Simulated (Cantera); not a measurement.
Cantera with NASA thermochemical tables; ideal gases at 1 bar, condensed phases pure. Values are per mole of reaction as written; species without (g) are pure solids or liquids, kept so even where they would boil at 1 bar.

2 Fe2(SO4)3 + 5 S2(g) ⇌ 4 FeS2 + 8 SO3(g), with ΔH° = 671.8 kJ and ΔS° = 509.0 J/K at 300 K.

Task: How far is the shortcut ΔG° ≈ ΔH°(300 K) − T·ΔS°(300 K) from the full temperature-dependent value at 500, 550, 600, 650, 700, 750, 800, 850, 900, 950 K?

Result: 
```json
[
 {"T (K)": "500", "shortcut (kJ)": "417.3", "full (kJ)": "419.7", "difference (kJ)": "-2.4", "difference in log10 K": "0.25"},
 {"T (K)": "550", "shortcut (kJ)": "391.8", "full (kJ)": "395.6", "difference (kJ)": "-3.8", "difference in log10 K": "0.36"},
 {"T (K)": "600", "shortcut (kJ)": "366.4", "full (kJ)": "371.8", "difference (kJ)": "-5.4", "difference in log10 K": "0.47"},
 {"T (K)": "650", "shortcut (kJ)": "340.9", "full (kJ)": "348.3", "difference (kJ)": "-7.4", "difference in log10 K": "0.59"},
 {"T (K)": "700", "shortcut (kJ)": "315.5", "full (kJ)": "325.1", "difference (kJ)": "-9.6", "difference in log10 K": "0.72"},
 {"T (K)": "750", "shortcut (kJ)": "290.0", "full (kJ)": "302.1", "difference (kJ)": "-12.1", "difference in log10 K": "0.84"},
 {"T (K)": "800", "shortcut (kJ)": "264.6", "full (kJ)": "279.4", "difference (kJ)": "-14.8", "difference in log10 K": "0.97"},
 {"T (K)": "850", "shortcut (kJ)": "239.1", "full (kJ)": "256.9", "difference (kJ)": "-17.8", "difference in log10 K": "1.09"},
 {"T (K)": "900", "shortcut (kJ)": "213.7", "full (kJ)": "234.6", "difference (kJ)": "-21.0", "difference in log10 K": "1.22"},
 {"T (K)": "950", "shortcut (kJ)": "188.2", "full (kJ)": "212.6", "difference (kJ)": "-24.3", "difference in log10 K": "1.34"}
]
```
The shortcut ignores the heat-capacity change of the reaction.
